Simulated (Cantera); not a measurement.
A closed system holds: 1 mol CHF3, 0.15 mol Si, at 527 °C and 2.25 Torr.

Equilibrium computed with Cantera from the NASA thermochemical tables; the gas is ideal and each condensed phase is pure. Candidate condensed phases: C, C6H6, C7H8, C8H18, Si, SiC; 113 gas species. Condensed phases not in the tables: fluorocarbon polymer. Gases not in the tables: C2F6 and larger saturated fluorocarbons. Kinetics and transport are ignored.

Base state: HF 0.667, CF4 0.233, SiF4 0.100 (mole fractions); condensed: C(graphite).

Question: What changes in the equilibrium state with this change: temperature from 527 °C to 1725 °C?

Answer: 
```tsv
species	before	after
HF	0.667	0.612
CF4	0.233	0.158
SiF4	0.100	0.0918
CF2	<1e-9	0.0798
F	<1e-9	0.0546
CF3	<1e-9	0.00308
CF	<1e-9	0.000251
SiF3	<1e-9	1.68e-5
C(graphite), mol	0.650	0.606
```
The tables' values for SiF3 are old estimates; treat these amounts as uncertain.
